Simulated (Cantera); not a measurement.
Input: 1 mol SiF4, a varied amount of CH4, 24 mol H2, held at 0.133 bar.

Cantera equilibrium calculation (NASA polynomials, part measured and part estimated; ideal gas, pure solids and liquids). Candidate condensed phases: C, C6H6, C7H8, C8H18, Si, SiC; 113 gas species. The tables' values for SiF2, SiF3 are old estimates. Equilibrium is a limit: real reactors are often held back by kinetics, nucleation or transport.

Stable condensed phases, one row left out:

```
T in K \ n(CH4) in mol
          0.1 0.15 0.21 0.29 0.41 0.58 0.82  1.2  1.6  2.3
   2373     A    A    A    A    B    B    B    B    B    B
   2273     A    A    B    B    B    C    C    C    C    C
   2173     D    C    C    C    C    C    C    C    C    C
   2073     D    C    C    C    C    C    C    C    C    C
   1873     C    C    C    C    C    C    C    C    C    C
   1773     C    C    C    C    C    C    C    C    C    C
   1673     C    C    C    C    C    C    C    C    C    C
   1573     C    C    C    C    C    C    C    C    C    C
   1473     C    C    C    C    C    C    C    C    C    C
```

A: gas only; B: C; C: C + SiC; D: SiC.

Task: Give the row for 1973 K.

Result: 0.1: C + SiC; 0.15: C + SiC; 0.21: C + SiC; 0.29: C + SiC; 0.41: C + SiC; 0.58: C + SiC; 0.82: C + SiC; 1.2: C + SiC; 1.6: C + SiC; 2.3: C + SiC.
